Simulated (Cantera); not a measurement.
An adiabatic, constant-pressure homogeneous reactor starts with 4.34 % C₂H₄, 20.1 % O₂, 75.6 % N₂, equivalence ratio 0.65, at 1725 K and 1.00 bar.

Cantera simulation using GRI-Mech 3.0 (53 species, 325 reactions); the numbers are that mechanism's predictions, not measurements. GRI-Mech 3.0 was tuned for natural gas; its chemistry of ethylene as a main component is partial and can be far from experiment.

Predict: time of steepest temperature rise; temperature at 0.100 s; equilibrium temperature; x(O₂) at 0.100 s; x(NO₂) at 0.100 s.


* **time of steepest temperature rise**: 17.8 µs
* **temperature at 0.100 s**: 2732 K
* **equilibrium temperature**: 2732 K
* **x(O₂) at 0.100 s**: 0.0660 (gas-phase equilibrium 0.0660)
* **x(NO₂) at 0.100 s**: 7.18e-6 (gas-phase equilibrium 7.18e-6)
